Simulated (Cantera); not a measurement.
Cantera with NASA thermochemical tables; ideal gases at 1 bar, condensed phases pure. Values are per mole of reaction as written; species without (g) are pure solids or liquids, kept so even where they would boil at 1 bar.

4 CrN + 2 OH(g) ⇌ 2 Cr2N + 2 NO(g) + H2(g)

| T (K) | ΔH° (kJ) | ΔS° (J/K) | ΔG° (kJ) | log10 K |
|---|---|---|---|---|
| 1323 | 318.9 | 152.7 | 117.0 | -4.62 |
| 1423 | ? | ? | ? | ? |
| 1523 | ? | ? | ? | ? |
| 1623 | ? | ? | ? | ? |
| 1723 | 327.5 | 158.3 | 54.9 | -1.66 |
| 1823 | ? | ? | ? | ? |

Some entries are withheld; supply them.


- 1423, ΔH° (kJ): 320.7
- 1423, ΔS° (J/K): 153.9
- 1423, ΔG° (kJ): 101.7
- 1423, log10 K: -3.73
- 1523, ΔH° (kJ): 322.7
- 1523, ΔS° (J/K): 155.3
- 1523, ΔG° (kJ): 86.2
- 1523, log10 K: -2.96
- 1623, ΔH° (kJ): 325.0
- 1623, ΔS° (J/K): 156.7
- 1623, ΔG° (kJ): 70.6
- 1623, log10 K: -2.27
- 1823, ΔH° (kJ): 330.4
- 1823, ΔS° (J/K): 159.9
- 1823, ΔG° (kJ): 38.9
- 1823, log10 K: -1.12
